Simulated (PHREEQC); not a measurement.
Part of a PHREEQC output (ion-association model, phreeqc.dat) (species under 1e-09 mol/kgw left out):

```
Initial solution 1.

-----------------------------Solution composition------------------------------

	Elements           Molality       Moles

	Cl                1.100e-03   1.100e-03
	F                 4.070e-01   4.070e-01
	N(-3)             1.320e-01   1.320e-01
	P                 2.000e-03   2.000e-03
	Si                6.600e-02   6.600e-02

----------------------------Description of solution----------------------------

                                       pH  =   2.404      Charge balance
                                       pe  =   4.000
    Specific Conductance (µS/cm,  20°C)  = 8272
                        Density (g/cm³)  =   1.00491
                               Volume (L)  =   1.00727
                        Activity of water  =   0.996
                 Ionic strength (mol/kgw)  =   2.029e-01
                       Mass of water (kg)  =   1.000e+00
                 Total alkalinity (eq/kg)  =  -2.781e-01
                       Temperature (°C)  =  20.00
                  Electrical balance (eq)  =  -3.751e-10
 Percent error, 100*(Cat-|An|)/(Cat+|An|)  =  -0.00
                               Iterations  =  12
                                  Total H  = 1.115585e+02
                                  Total O  = 5.551422e+01

----------------------------Distribution of species----------------------------

                                               Log       Log       Log    mole V
   Species          Molality    Activity  Molality  Activity     Gamma  cm³/mol

   H+              4.942e-03   3.946e-03    -2.306    -2.404    -0.098      0.00
   H2O             5.551e+01   9.963e-01     1.744    -0.002     0.000     18.05
Cl            1.100e-03
   Cl-             1.100e-03   7.880e-04    -2.959    -3.104    -0.145     18.28
F             4.070e-01
   SiF6-2          6.600e-02   1.973e-02    -1.180    -1.705    -0.524     43.74
   HF              8.530e-03   8.938e-03    -2.069    -2.049     0.020     12.26
   F-              2.334e-03   1.651e-03    -2.632    -2.782    -0.150     -1.01
   HF2-            7.264e-05   5.431e-05    -4.139    -4.265    -0.126     22.19
N(-3)         1.320e-01
   NH4+            1.320e-01   8.998e-02    -0.879    -1.046    -0.166     18.08
   NH3             8.658e-09   9.073e-09    -8.063    -8.042     0.020     24.19
P             2.000e-03
   H2PO4-          1.439e-03   1.075e-03    -2.842    -2.969    -0.127     33.91
   H3PO4           5.608e-04   5.876e-04    -3.251    -3.231     0.020     47.12
   HPO4-2          5.498e-08   1.644e-08    -7.260    -7.784    -0.524      8.36
Si            6.600e-02
   SiF6-2          6.600e-02   1.973e-02    -1.180    -1.705    -0.524     43.74
   H4SiO4          1.563e-06   1.637e-06    -5.806    -5.786     0.020     52.53

------------------------------Saturation indices-------------------------------

  Phase               SI** log IAP   log K(293 K,   1 atm)

  Chalcedony       -2.17     -5.78   -3.61  SiO2
  H2(g)           -12.85    -15.94   -3.09  H2
  H2O(g)           -1.64     -0.00    1.63  H2O
  NH3(g)           -9.94     -8.04    1.90  NH3
  O2(g)           -59.30    -62.15   -2.85  O2
  Quartz           -1.73     -5.78   -4.06  SiO2
  SiO2(a)          -3.03     -5.78   -2.75  SiO2

**For a gas, SI = log10(fugacity). Fugacity = pressure * phi / 1 atm.
  For ideal gases, phi = 1.
```

Problem. What share of the F does its main species hold, and what mean charge does dissolved F carry?

Solution. SiF6-2 holds 97 % of the F; over all its species the charge per F is -0.33.

No solid was allowed to form. SiF6-2 is the database's only silicon fluoride. Rows of some solids may be left out of the saturation table. The pe isn't typed and stays at its default of 4, so the indices of metals, sulfur and redox gases mean little. The printed conductance leaves out ions that have no diffusion coefficient in the database.
